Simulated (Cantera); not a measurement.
Input (Python, Cantera):

```python
import numpy as np
import cantera as ct

gas = ct.Solution("gri30.yaml")
gas.TPX = 1525, 50000, {'CH2O': 0.0021, 'O2': 0.03, 'N2': 1}
reactor = ct.IdealGasConstPressureReactor(gas, energy="off", clone=False)
net = ct.ReactorNet([reactor])
net.rtol, net.atol = 1e-08, 1e-18
show = ['CH2O', 'O2', 'CO2', 'CH4', 'H2O2']
times = np.geomspace(1e-05, 7, 14)

steps = ct.SolutionArray(gas, extra=["t"])
rows = []
print(f"{'t/s':>10s}{'T/K':>9s}{'P/Pa':>11s}" + "".join(f"{s:>11s}" for s in show))
for t in times:
    while net.time < t:
        t_next = net.step()
        steps.append(gas.state, t=t_next)
    rows.append([np.interp(t, steps.t, y) for y in (steps.T, steps.P, *steps(*show).X.T)])
    print(f"{t:10.3e}{rows[-1][0]:9.1f}{rows[-1][1]:11.4g}" + "".join(f"{x:11.3e}" for x in rows[-1][2:]))
rate = np.gradient(steps.T, steps.t)
print("integrator steps:", len(steps.t))
if steps.T.max() > steps.T[0] + 200:
    print(f"time of steepest temperature rise: {steps.t[rate.argmax()]:.4e} s")
gas.TPX = 1525, 50000, {'CH2O': 0.0021, 'O2': 0.03, 'N2': 1}
gas.equilibrate("TP")
print(f"equilibrium (TP): T = {gas.T:.1f} K  " + "  ".join(f"{s} {gas[s].X[0]:.3e}" for s in show))
```

Result:

```
       t/s      T/K       P/Pa       CH2O         O2        CO2        CH4       H2O2
 1.000e-05   1525.0      5e+04  2.034e-03  2.907e-02  1.159e-12  5.345e-17  4.921e-09
 2.816e-05   1525.0      5e+04  2.031e-03  2.906e-02  3.505e-11  2.693e-15  3.046e-08
 7.930e-05   1525.0      5e+04  2.015e-03  2.905e-02  1.722e-09  1.821e-13  1.867e-07
 2.233e-04   1525.0      5e+04  1.789e-03  2.893e-02  3.024e-07  2.574e-11  2.322e-06
 6.288e-04   1525.0      5e+04  1.984e-05  2.805e-02  7.771e-05  1.554e-10  3.089e-08
 1.771e-03   1525.0      5e+04  2.280e-14  2.728e-02  6.649e-04  6.042e-17  1.360e-08
 4.986e-03   1525.0      5e+04  8.015e-15  2.686e-02  1.544e-03  8.128e-23  1.398e-08
 1.404e-02   1525.0      5e+04  2.507e-16  2.691e-02  1.957e-03  2.569e-20  6.577e-09
 3.954e-02   1525.0      5e+04  3.569e-18  2.700e-02  2.025e-03  5.425e-21  1.560e-09
 1.113e-01   1525.0      5e+04 -2.948e-18  2.702e-02  2.033e-03 -6.818e-20  3.473e-10
 3.135e-01   1525.0      5e+04  2.022e-20  2.703e-02  2.034e-03 -5.550e-22  1.044e-10
 8.828e-01   1525.0      5e+04  1.248e-21  2.703e-02  2.035e-03 -1.008e-22  5.928e-11
 2.486e+00   1525.0      5e+04  1.257e-21  2.703e-02  2.035e-03 -4.031e-25  5.654e-11
 7.000e+00   1525.0      5e+04  1.257e-21  2.703e-02  2.035e-03 -1.202e-29  5.654e-11
integrator steps: 1673
equilibrium (TP): T = 1525.0 K  CH2O 1.270e-21  O2 2.675e-02  CO2 2.035e-03  CH4 4.955e-33  H2O2 5.626e-11
```

Model: GRI-Mech 3.0 (53 species, 325 reactions), integrated in Cantera.
